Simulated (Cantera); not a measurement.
Charge: 1 mol Ti(NMe2)4, a varied amount of H2, 5.8 mol CH4, equilibrated at 26.0 mbar.

Cantera equilibrium calculation (NASA polynomials, part measured and part estimated; ideal gas, pure solids and liquids). Candidate condensed phases: C, C6H6, C7H8, C8H18, Ti, TiC, TiN; 93 gas species. The feed counts by its element totals alone. Mutual solubility and eutectic melting of coexisting phases are not modelled. TiN, TiC: taken at fixed stoichiometry. Condensed phases not in the tables: solid solutions among these carbides, nitrides and lower oxides. The numbers say what is thermodynamically allowed, not how fast it happens.

**Question.** What condenses at these points (T in °C, n(H2) in mol): (1050, 9.4); (1100, 48); (850, 9.4); (1000, 34); (1150, 34); (1100, 24)?

**Answer.** 
| T (°C) | n(H2) in mol | condensed phases | Ti condensed (%) |
|---|---|---|---|
| 1050 | 9.4 | C + TiN | 100.0 |
| 1100 | 48 | C + TiC | 100.0 |
| 850 | 9.4 | C + TiN | 100.0 |
| 1000 | 34 | C + TiN | 100.0 |
| 1150 | 34 | C + TiC | 100.0 |
| 1100 | 24 | C + TiC + TiN | 100.0 |
